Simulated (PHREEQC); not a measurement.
PHREEQC input (ion-association model, wateq4f.dat):

```
SOLUTION 1
  temp 65
  units mol/kgw
  pH 7 charge
  B 0.0013
  S(6) 0.00082
  Fe(2) 0.00082
END
```

Output (species under 1e-12 mol/kgw left out):

```
Initial solution 1.

-----------------------------Solution composition------------------------------

	Elements           Molality       Moles

	B                 1.300e-03   1.300e-03
	Fe(2)             8.200e-04   8.200e-04
	S(6)              8.200e-04   8.200e-04

----------------------------Description of solution----------------------------

                                       pH  =   5.727      Charge balance
                                       pe  =   4.000
                        Activity of water  =   1.000
                 Ionic strength (mol/kgw)  =   2.858e-03
                       Mass of water (kg)  =   1.000e+00
                 Total alkalinity (eq/kg)  =   2.229e-13
                       Temperature (°C)  =  65.00
                  Electrical balance (eq)  =   7.960e-12
 Percent error, 100*(Cat-|An|)/(Cat+|An|)  =   0.00
                               Iterations  =   5
                                  Total H  = 1.110163e+02
                                  Total O  = 5.551340e+01

----------------------------Distribution of species----------------------------

                                               Log       Log       Log    mole V
   Species          Molality    Activity  Molality  Activity     Gamma  cm³/mol

   H+              1.986e-06   1.873e-06    -5.702    -5.727    -0.025      0.00
   OH-             6.849e-08   6.425e-08    -7.164    -7.192    -0.028     (0)
   H2O             5.551e+01   1.000e+00     1.744    -0.000     0.000     18.37
B             1.300e-03
   H3BO3           1.299e-03   1.300e-03    -2.886    -2.886     0.000     (0)
   H2BO3-          8.113e-07   7.602e-07    -6.091    -6.119    -0.028     (0)
Fe(2)         8.200e-04
   Fe+2            7.134e-04   5.582e-04    -3.147    -3.253    -0.107     (0)
   FeSO4           1.052e-04   1.053e-04    -3.978    -3.978     0.000     (0)
   FeOH+           1.399e-06   1.314e-06    -5.854    -5.881    -0.027     (0)
   FeHSO4+         1.953e-09   1.833e-09    -8.709    -8.737    -0.028     (0)
   Fe(OH)2         1.282e-10   1.283e-10    -9.892    -9.892     0.000     (0)
S(6)          8.200e-04
   SO4-2           7.145e-04   5.566e-04    -3.146    -3.254    -0.108     (0)
   FeSO4           1.052e-04   1.053e-04    -3.978    -3.978     0.000     (0)
   HSO4-           2.909e-07   2.732e-07    -6.536    -6.564    -0.027     (0)
   FeHSO4+         1.953e-09   1.833e-09    -8.709    -8.737    -0.028     (0)

------------------------------Saturation indices-------------------------------

  Phase               SI** log IAP   log K(338 K,   1 atm)

  H2(g)           -19.45    -22.76   -3.30  H2
  H2O(g)           -0.60     -0.00    0.60  H2O
  Melanterite      -4.67     -6.51   -1.84  FeSO4:7H2O
  O2(g)           -32.41    -35.48   -3.08  O2

**For a gas, SI = log10(fugacity). Fugacity = pressure * phi / 1 atm.
  For ideal gases, phi = 1.
```

This is a speciation only: nothing precipitates in the calculation. Away from 25 °C the constants follow the database's enthalpies or fits; those with neither stay at their 25 °C values. Rows of some solids may be left out of the saturation table. The pe isn't typed and stays at its default of 4, so the indices of metals, sulfur and redox gases mean little. Solids whose constants lack an enthalpy keep their 25 °C log K in the table.
